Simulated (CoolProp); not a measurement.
A single-stage vapour-compression cycle with the fluid: evaporating at 273.15 K (dew point), condensing at 319.15 K (bubble point), superheat 0 K, subcooling 0 K, compressor efficiency 0.65, no pressure losses. The same conditions are run with several fluids, on thermodynamics alone (safety and materials aside).

Values from CoolProp's reference Helmholtz-energy equation of state of each fluid (R113: Marx 1992; R142b: Lemmon 2006; R143a: Lemmon and Jacobsen 2000; R124: de Vries 1995; R1132(E): Akasaka 2024; R1234ze(E): Thol 2016).

| fluid | cooling COP | pressure ratio | discharge temperature (K) | refrigerating effect (kJ/kg) | volumetric capacity (kJ/m³) |
|---|---|---|---|---|---|
| R113 | 3.23 | 6.39 | 330.5 | 117 | 146 |
| R142b | 3.16 | 4.25 | 339.5 | 158 | 1060 |
| R143a | 2.62 | 3.40 | 336.7 | 112 | 3050 |
| R124 | 3.01 | 4.28 | 330.8 | 108 | 1120 |
| R1132(E) | 2.75 | 3.38 | 351.7 | 163 | 4390 |
| R1234ze(E) | 2.94 | 4.15 | 330.3 | 120 | 1410 |
